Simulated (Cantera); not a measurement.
Source: NASA polynomial tables (part measured, part estimated), evaluated in Cantera. Values are per mole of reaction as written; species without (g) are pure solids or liquids, kept so even where they would boil at 1 bar.

**Question.** Between 300 and 1548 K, where is each reaction favourable under standard conditions?
- 9 H₂(g) + 4 Cr + 6 NO(g) → 2 Cr₂O₃ + 6 NH₃(g)
- 5 CrO₃(g) + 3 CrN → 3 NO(g) + 4 Cr₂O₃

**Answer.** 
- 9 H₂(g) + 4 Cr + 6 NO(g) → 2 Cr₂O₃ + 6 NH₃(g): ΔG° is -2728 kJ at 300 K and -1134 kJ at 1548 K; it stays negative (K > 1). ΔH° is -3131 kJ and ΔS° -1290 J/K at 1548 K.
- 5 CrO₃(g) + 3 CrN → 3 NO(g) + 4 Cr₂O₃: ΔG° is -2303 kJ at 300 K and -1786 kJ at 1548 K; it stays negative (K > 1). ΔH° is -2371 kJ and ΔS° -377 J/K at 1548 K.
